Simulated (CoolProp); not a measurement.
A single-stage vapour-compression cycle with the fluid: evaporating at 203.15 K (dew point), condensing at 250.15 K (bubble point), superheat 8 K, subcooling 5 K, compressor efficiency 0.75, no pressure losses. The same conditions are run with several fluids, on thermodynamics alone (safety and materials aside).

The numbers come from the reference Helmholtz-energy equation of state of each fluid (R115: Lemmon 2016; R125: Lemmon 2005; CH3F (R41): Lemmon 2006; ethylene: Smukala 2000; hydrogen chloride: Thol 2018; R1234yf: Lemmon 2022) in CoolProp.

```csv
fluid,cooling COP,pressure ratio,discharge temperature (K),refrigerating effect (kJ/kg),volumetric capacity (kJ/m³)
R115,2.73,9.92,273.4,102,182
R125,2.72,10.0,285.2,134,279
CH3F (R41),2.56,6.58,356.4,395,1260
ethylene,2.41,4.52,317.6,322,2930
hydrogen chloride,2.50,6.09,394.6,362,1740
R1234yf,2.78,12.0,285.4,157,115
```
